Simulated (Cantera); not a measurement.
Input (Python, Cantera) and output of one run.

```python
import numpy as np
import cantera as ct

gas_names = """
    CL
""".split()
cond_names = """
    Ti(a) Ti(b) Ti(L) TiCL2(s)
""".split()


# ... load() reads the species with a 1 bar reference pressure and builds the phases ...
species = {s.name: s for s in load("nasa_gas.yaml", gas_names) + load("nasa_condensed.yaml", cond_names)}
# Each term lists the table entries of one substance; the one whose range holds T is used.
reactions = {
    'Ti + 2 Cl(g) = TiCl2':
        [(-1, ['Ti(a)', 'Ti(b)', 'Ti(L)']), (-2, ['CL']), (1, ['TiCL2(s)'])],
}


def pick(names, T):
    return next(species[n] for n in names if species[n].thermo.min_temp <= T <= species[n].thermo.max_temp)


results = []
for label, terms in reactions.items():
    print(label)
    print("     T/K   dH/kJ  dS/(J/K)   dG/kJ   log10 K")
    for T in [550, 650, 750, 850, 950]:
        used = [(nu, pick(names, T)) for nu, names in terms]
        dH = sum(nu * s.thermo.h(T) for nu, s in used) / 1e6
        dS = sum(nu * s.thermo.s(T) for nu, s in used) / 1e3
        dG = dH - T * dS / 1e3
        logK = -dG * 1e6 / (ct.gas_constant * T * np.log(10))
        results.append((label, T, dH, dS, dG, logK, [s.name for _, s in used]))
        print(f"{T:8g} {dH:8.1f} {dS:8.1f} {dG:8.1f} {logK:8.2f}")
```

Result:

```
Ti + 2 Cl(g) = TiCl2
     T/K   dH/kJ  dS/(J/K)   dG/kJ   log10 K
     550   -757.5   -272.4   -607.7    57.71
     650   -757.0   -271.6   -580.5    46.65
     750   -756.5   -270.8   -553.3    38.54
     850   -755.8   -270.0   -526.3    32.34
     950   -755.0   -269.1   -499.3    27.46
```

Cantera with NASA thermochemical tables; ideal gases at 1 bar, condensed phases pure. Condensed species are held in their standard states even where they would react or evaporate.
